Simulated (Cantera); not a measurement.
A closed system holds: 1 mol SiCl4, a varied amount of CH4, 1200 mol H2, at 0.270 bar.

Method: chemical equilibrium by Gibbs-energy minimisation in Cantera with the NASA 1993 tables (ideal gas, pure condensed phases). Candidate condensed phases: C, C6H6, C7H8, C8H18, Si, SiC; 109 gas species. Mutual solubility and eutectic melting of coexisting phases are not modelled. The tables' values for SiCl3 are old estimates. Kinetics and transport are ignored.

Question: What condenses at these points (T in °C, n(CH4) in mol): (1402, 1.4); (2002, 1.3); (1402, 1.7); (1252, 1.7); (1852, 0.41); (1252, 1.1); (1402, 0.41)?

Answer: 
```csv
T (°C),n(CH4) in mol,condensed phases,Si condensed (%)
1402,1.4,SiC,99.9
2002,1.3,gas only,0.0
1402,1.7,C + SiC,99.9
1252,1.7,SiC,100.0
1852,0.41,SiC,27.1
1252,1.1,SiC,99.7
1402,0.41,Si + SiC,93.5
```
